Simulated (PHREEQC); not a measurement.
Part of a PHREEQC output (ion-association model, wateq4f.dat) (species under 1e-09 mol/kgw left out):

```
Initial solution 1.

-----------------------------Solution composition------------------------------

	Elements           Molality       Moles

	As(5)             2.400e-02   2.400e-02
	Cl                1.820e-02   1.820e-02
	Na                1.100e-02   1.100e-02

----------------------------Description of solution----------------------------

                                       pH  =   1.888      Charge balance
                                       pe  =   4.000
                        Activity of water  =   0.999
                 Ionic strength (mol/kgw)  =   2.570e-02
                       Mass of water (kg)  =   1.000e+00
                 Total alkalinity (eq/kg)  =  -3.120e-02
                       Temperature (°C)  =  25.00
                  Electrical balance (eq)  =   2.186e-16
 Percent error, 100*(Cat-|An|)/(Cat+|An|)  =   0.00
                               Iterations  =   9
                                  Total H  = 1.110916e+02
                                  Total O  = 5.560222e+01

----------------------------Distribution of species----------------------------

                                               Log       Log       Log    mole V
   Species          Molality    Activity  Molality  Activity     Gamma  cm³/mol

   H+              1.470e-02   1.293e-02    -1.833    -1.888    -0.055      0.00
   H2O             5.551e+01   9.988e-01     1.744    -0.001     0.000     18.07
As(5)         2.400e-02
   H3AsO4          1.650e-02   1.660e-02    -1.782    -1.780     0.003     (0)
   H2AsO4-         7.497e-03   6.432e-03    -2.125    -2.192    -0.067     (0)
   HAsO4-2         6.349e-08   3.440e-08    -7.197    -7.463    -0.266     (0)
Cl            1.820e-02
   Cl-             1.820e-02   1.554e-02    -1.740    -1.809    -0.069     (0)
Na            1.100e-02
   Na+             1.100e-02   9.458e-03    -1.959    -2.024    -0.066     (0)

------------------------------Saturation indices-------------------------------

  Phase               SI** log IAP   log K(298 K,   1 atm)

  As2O5(cr)       -11.79     -3.56    8.23  As2O5
  H2(g)           -11.78    -14.93   -3.15  H2
  H2O(g)           -1.51     -0.00    1.51  H2O
  Halite           -5.41     -3.83    1.58  NaCl
  O2(g)           -59.64    -62.53   -2.89  O2

**For a gas, SI = log10(fugacity). Fugacity = pressure * phi / 1 atm.
  For ideal gases, phi = 1.
```

Question: What share of the As does its main species hold, and what mean charge does dissolved As carry?

Answer: H3AsO4 holds 69 % of the As; over all its species the charge per As is -0.31.

Precipitation was switched off in this run. Species that the database lacks are ignored. Rows of some solids may be left out of the saturation table. The pe isn't typed and stays at its default of 4, so the indices of metals, sulfur and redox gases mean little.
